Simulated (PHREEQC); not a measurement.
Na2SO4 is added in steps, without added water, to 1 kg of water holding 0.0041 mol/kgw BaBr2, at 25 °C. Oxygen is held at 0.21 atm. The system is closed to CO2. The run lets Barite precipitate or redissolve, and no other solid.

Base run: PHREEQC, ion-association model, phreeqc.dat. Each further column changes one thing. The table gives SO4-2 (mol/kgw).

```tsv
Na2SO4 added (mol)	base	temperature from 25 to 50 °C	temperature from 25 to 10 °C	BaBr2 from 0.0041 to 0.00041 mol/kgw	no solid may form
0	0	0	0	0	0
0.0021	1.63e-7	2.69e-7	1.12e-7	0.00166	0.00129
0.0039	1.51e-6	2.48e-6	1.04e-6	0.00340	0.00258
0.006	0.00183	0.00182	0.00184	0.00540	0.00424
0.0081	0.00382	0.00380	0.00384	0.00736	0.00597
0.0099	0.00550	0.00547	0.00553	0.00902	0.00750
0.012	0.00744	0.00739	0.00748	0.0109	0.00930
```

 Away from 25 °C the constants follow the database's enthalpies or fits; those with neither stay at their 25 °C values. In at least one series the solution becomes supersaturated in solids that the run did not let form, among them Barite.
